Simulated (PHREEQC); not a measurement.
PHREEQC input (ion-association model, wateq4f.dat):

```
SOLUTION_MASTER_SPECIES
  Tma  Tma+  0  Tma  74.145  # tetramethylammonium, taken as a free cation
SOLUTION_SPECIES
  Tma+ = Tma+
    -log_k 0
    -gamma 4.0 0
  PO4-3 + 3H+ = H3PO4  # constants of phreeqc.dat
    -log_k 21.721
    -delta_h -10.1 kJ
SOLUTION 1
  temp 25
  units mol/kgw
  pH 7 charge
  P 0.22
  Na 0.22
  S(6) 0.00019
  Si 0.0016
  Tma 0.4
END
```

Output:

```
Initial solution 1.

-----------------------------Solution composition------------------------------

	Elements           Molality       Moles

	Na                2.200e-01   2.200e-01
	P                 2.200e-01   2.200e-01
	S(6)              1.900e-04   1.900e-04
	Si                1.600e-03   1.600e-03
	Tma               4.000e-01   4.000e-01

----------------------------Description of solution----------------------------

                                       pH  =  11.864      Charge balance
                                       pe  =   4.000
                        Activity of water  =   0.986
                 Ionic strength (mol/kgw)  =   1.163e+00
                       Mass of water (kg)  =   1.000e+00
                 Total alkalinity (eq/kg)  =   3.996e-01
                       Temperature (°C)  =  25.00
                  Electrical balance (eq)  =  -3.331e-16
 Percent error, 100*(Cat-|An|)/(Cat+|An|)  =  -0.00
                               Iterations  =  11
                                  Total H  = 1.110846e+02
                                  Total O  = 5.640606e+01

----------------------------Distribution of species----------------------------

                                               Log       Log       Log    mole V
   Species          Molality    Activity  Molality  Activity     Gamma  cm³/mol

   OH-             1.269e-02   7.208e-03    -1.897    -2.142    -0.246     (0)
   H+              1.852e-12   1.369e-12   -11.732   -11.864    -0.131      0.00
   H2O             5.551e+01   9.855e-01     1.744    -0.006     0.000     18.07
H(0)          2.030e-35
   H2              1.015e-35   1.327e-35   -34.994   -34.877     0.116     (0)
Na            2.200e-01
   Na+             2.161e-01   1.564e-01    -0.665    -0.806    -0.140     (0)
   NaHPO4-         3.864e-03   2.502e-03    -2.413    -2.602    -0.189     (0)
   NaSO4-          2.828e-05   1.831e-05    -4.548    -4.737    -0.189     (0)
O(0)          3.521e-23
   O2              1.761e-23   2.301e-23   -22.754   -22.638     0.116     (0)
P             2.200e-01
   PO4-3           1.651e-01   2.701e-03    -0.782    -2.568    -1.786     (0)
   HPO4-2          5.102e-02   8.202e-03    -1.292    -2.086    -0.794     (0)
   NaHPO4-         3.864e-03   2.502e-03    -2.413    -2.602    -0.189     (0)
   H2PO4-          2.793e-07   1.808e-07    -6.554    -6.743    -0.189     (0)
   H3PO4           2.788e-17   3.644e-17   -16.555   -16.438     0.116     (0)
S(6)          1.900e-04
   SO4-2           1.617e-04   2.335e-05    -3.791    -4.632    -0.840     (0)
   NaSO4-          2.828e-05   1.831e-05    -4.548    -4.737    -0.189     (0)
   HSO4-           5.064e-15   3.108e-15   -14.295   -14.508    -0.212     (0)
Si            1.600e-03
   H3SiO4-         1.366e-03   8.086e-04    -2.865    -3.092    -0.228     (0)
   H2SiO4-2        2.287e-04   4.018e-05    -3.641    -4.396    -0.755     (0)
   H4SiO4          5.743e-06   7.507e-06    -5.241    -5.125     0.116     (0)
Tma           4.000e-01
   Tma+            4.000e-01   2.369e-01    -0.398    -0.625    -0.228     (0)

------------------------------Saturation indices-------------------------------

  Phase               SI** log IAP   log K(298 K,   1 atm)

  Chalcedony       -1.56     -5.11   -3.55  SiO2
  Cristobalite     -1.52     -5.11   -3.59  SiO2
  H2(g)           -31.73    -34.88   -3.15  H2
  H2O(g)           -1.52     -0.01    1.51  H2O
  Mirabilite       -5.19     -6.31   -1.11  Na2SO4:10H2O
  O2(g)           -19.75    -22.64   -2.89  O2
  Quartz           -1.13     -5.11   -3.98  SiO2
  Silicagel        -2.09     -5.11   -3.02  SiO2
  SiO2(a)          -2.40     -5.11   -2.71  SiO2
  Thenardite       -6.06     -6.24   -0.18  Na2SO4

**For a gas, SI = log10(fugacity). Fugacity = pressure * phi / 1 atm.
  For ideal gases, phi = 1.
```

This is a speciation only: nothing precipitates in the calculation. Ionic strength above about 0.7 mol/kgw puts this run outside the model's range. Species that the database lacks are ignored. (CH3)4N+ isn't in the database: it is added as a free cation with an ion size of 4 Å. H3PO4, which wateq4f.dat lacks, is added to it with the constant of phreeqc.dat. Rows of some solids may be left out of the saturation table. The pe isn't typed and stays at its default of 4, so the indices of metals, sulfur and redox gases mean little.
